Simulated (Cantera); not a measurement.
What does this Cantera script print?

```python
import numpy as np
import cantera as ct

gas_names = """
    C CH CH2 CH3 CH4 C2 C2H C2H2,acetylene C2H2,vinylidene C2H3,vinyl C2H4 C2H5 C2H6 C3 C3H3,propargyl
    C3H4,allene C3H4,propyne C3H4,cyclo- C3H5,allyl C3H6,propylene C3H6,cyclo- C3H7,n-propyl
    C3H7,i-propyl C3H8 C4 C4H2 C4H4,1,3-cyclo- C4H6,butadiene C4H6,2-butyne C4H6,cyclo- C4H8,1-butene
    C4H8,cis2-buten C4H8,tr2-butene C4H8,isobutene C4H8,cyclo- C4H9,n-butyl C4H9,i-butyl C4H9,s-butyl
    C4H9,t-butyl C4H10,isobutane C4H10,n-butane C5 C5H6,1,3cyclo- C5H8,cyclo- C5H10,1-pentene
    C5H10,cyclo- C5H11,pentyl C5H11,t-pentyl C5H12,n-pentane C5H12,i-pentane CH3C(CH3)2CH3 C6H2
    C6H5,phenyl C6H6 C6H10,cyclo- C6H12,1-hexene C6H12,cyclo- C6H13,n-hexyl C7H7,benzyl C7H8
    C7H14,1-heptene C7H15,n-heptyl C7H16,n-heptane C8H8,styrene C8H10,ethylbenz C8H16,1-octene
    C8H17,n-octyl C8H18,isooctane C8H18,n-octane C9H19,n-nonyl C10H8,naphthale C10H21,n-decyl
    C12H9,o-bipheny C12H10,bipheny H H2 Si SiC SiC2 SiC4H12 SiH SiH2 SiH3 SiH4 Si2 Si2C Si3
""".split()
cond_names = """
    C(gr) C6H6(L) C7H8(L) C8H18(L),n-octa Si(cr) Si(L) SiC(b)
""".split()


def load(file, names, dense=False):
    # The tables refer to 1 bar. Condensed volumes are neglected.
    table = {s.name: s for s in ct.Species.list_from_file(file)}
    out = []
    for n in names:
        d = dict(table[n].input_data)
        d["thermo"] = dict(d["thermo"], **{"reference-pressure": 1e5})
        if dense:
            d["equation-of-state"] = {"model": "constant-volume", "density": "1e6 g/cm^3"}
        out.append(ct.Species.from_dict(d))
    return out


gas = ct.Solution(thermo="ideal-gas", species=load("nasa_gas.yaml", gas_names))
cond = {s.name: ct.Solution(thermo="fixed-stoichiometry", species=[s], name=s.name)
        for s in load("nasa_condensed.yaml", cond_names, dense=True)}
atoms = {
    'SiC': {'Si': 1, 'C': 1},
    'Si': {'Si': 1},
    'H2': {'H': 2},
}
top_T = {'C(gr)': 4500, 'SiC(b)': 3050}  # K; cautious upper limits of use, not melting points


def equilibrate(T, P, feed):
    n = {}
    for name, mol in feed.items():
        for a, k in atoms[name].items():
            n[a] = n.get(a, 0.0) + k * mol
    gas.TPX = T, P, n
    mass = sum(n.values()) * gas.mean_molecular_weight
    gas.equilibrate("TP")
    valid = [c for c in cond.values() if c.min_temp <= T <= top_T.get(c.name, c.max_temp)]
    mix = ct.Mixture([(gas, mass / gas.mean_molecular_weight)] + [(c, 0.0) for c in valid])
    mix.T, mix.P = T, P
    mix.equilibrate("TP", solver="gibbs", rtol=1e-10, max_steps=50000)
    return mix


results = []
feed = {'SiC': 1, 'Si': 0.14, 'H2': 9.9}  # mol
for P in [1, 5.6, 32, 180, 1000, 5600, 32000, 180000, 1000000]:
    for T in [2100, 2175, 2250, 2325, 2400, 2475, 2550, 2625, 2700, 2775, 2850]:
        mix = equilibrate(T, P, feed)
        results.append((T, P, feed, dict(zip(mix.species_names, mix.species_moles))))

for T, P, feed, n in results:
    print(f"{T:7g} {P:10.4g}  " + (" + ".join(c for c in cond_names if n.get(c, 0) > 1e-12) or "gas only"))
```

Result:

```
   2100          1  C(gr)
   2175          1  C(gr)
   2250          1  C(gr)
   2325          1  C(gr)
   2400          1  gas only
   2475          1  gas only
   2550          1  gas only
   2625          1  gas only
   2700          1  gas only
   2775          1  gas only
   2850          1  gas only
   2100        5.6  C(gr)
   2175        5.6  C(gr)
   2250        5.6  C(gr)
   2325        5.6  C(gr)
   2400        5.6  C(gr)
   2475        5.6  C(gr)
   2550        5.6  gas only
   2625        5.6  gas only
   2700        5.6  gas only
   2775        5.6  gas only
   2850        5.6  gas only
   2100         32  C(gr) + SiC(b)
   2175         32  C(gr)
   2250         32  C(gr)
   2325         32  C(gr)
   2400         32  C(gr)
   2475         32  C(gr)
   2550         32  C(gr)
   2625         32  gas only
   2700         32  gas only
   2775         32  gas only
   2850         32  gas only
   2100        180  SiC(b)
   2175        180  SiC(b)
   2250        180  C(gr) + SiC(b)
   2325        180  C(gr)
   2400        180  C(gr)
   2475        180  C(gr)
   2550        180  C(gr)
   2625        180  C(gr)
   2700        180  gas only
   2775        180  gas only
   2850        180  gas only
   2100       1000  SiC(b)
   2175       1000  SiC(b)
   2250       1000  SiC(b)
   2325       1000  SiC(b)
   2400       1000  C(gr) + SiC(b)
   2475       1000  C(gr)
   2550       1000  C(gr)
   2625       1000  C(gr)
   2700       1000  gas only
   2775       1000  gas only
   2850       1000  gas only
   2100       5600  Si(L) + SiC(b)
   2175       5600  Si(L) + SiC(b)
   2250       5600  Si(L) + SiC(b)
   2325       5600  SiC(b)
   2400       5600  SiC(b)
   2475       5600  SiC(b)
   2550       5600  SiC(b)
   2625       5600  C(gr)
   2700       5600  gas only
   2775       5600  gas only
   2850       5600  gas only
   2100    3.2e+04  Si(L) + SiC(b)
   2175    3.2e+04  Si(L) + SiC(b)
   2250    3.2e+04  Si(L) + SiC(b)
   2325    3.2e+04  Si(L) + SiC(b)
   2400    3.2e+04  Si(L) + SiC(b)
   2475    3.2e+04  SiC(b)
   2550    3.2e+04  SiC(b)
   2625    3.2e+04  SiC(b)
   2700    3.2e+04  SiC(b)
   2775    3.2e+04  SiC(b)
   2850    3.2e+04  gas only
   2100    1.8e+05  Si(L) + SiC(b)
   2175    1.8e+05  Si(L) + SiC(b)
   2250    1.8e+05  Si(L) + SiC(b)
   2325    1.8e+05  Si(L) + SiC(b)
   2400    1.8e+05  Si(L) + SiC(b)
   2475    1.8e+05  Si(L) + SiC(b)
   2550    1.8e+05  Si(L) + SiC(b)
   2625    1.8e+05  Si(L) + SiC(b)
   2700    1.8e+05  Si(L) + SiC(b)
   2775    1.8e+05  SiC(b)
   2850    1.8e+05  SiC(b)
   2100      1e+06  Si(L) + SiC(b)
   2175      1e+06  Si(L) + SiC(b)
   2250      1e+06  Si(L) + SiC(b)
   2325      1e+06  Si(L) + SiC(b)
   2400      1e+06  Si(L) + SiC(b)
   2475      1e+06  Si(L) + SiC(b)
   2550      1e+06  Si(L) + SiC(b)
   2625      1e+06  Si(L) + SiC(b)
   2700      1e+06  Si(L) + SiC(b)
   2775      1e+06  Si(L) + SiC(b)
   2850      1e+06  Si(L) + SiC(b)
```

Cantera equilibrium calculation (NASA polynomials, part measured and part estimated; ideal gas, pure solids and liquids). Mutual solubility and eutectic melting of coexisting phases are not modelled.
